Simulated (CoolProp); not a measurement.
The fluid at 248.42 K and 0.13 MPa flows at 0.45 m/s in a round tube of 1 mm bore and 1.5 µm roughness, fully developed (64/Re and Nu = 3.66 if laminar; Colebrook and Gnielinski if turbulent). The same conditions are run with several fluids, on thermodynamics alone (safety and materials aside).

Computed with CoolProp (reference Helmholtz-energy equation of state of each fluid (propylene: Lemmon 2013; methane: Setzmann 1991; ethane: Bücker 2006; CHF3 (R23): Penoncello 2003; R507A: Lemmon 2003)). Blends and air are pseudo-pure fits.

```csv
fluid,Reynolds number,Darcy friction factor,pressure drop (Pa/m),heat-transfer coefficient (W/(m² K)),mass flow (kg/h)
propylene,175,0.366,101,45.7,0.00349
methane,47.7,1.34,138,101,0.00129
ethane,110,0.581,113,56.0,0.00245
CHF3 (R23),162,0.395,180,40.3,0.00571
R507A,292,0.219,144,36.1,0.00827
```

Transport values come from each fluid's own correlations; those of propylene are estimates that may be off by 10 % or more.
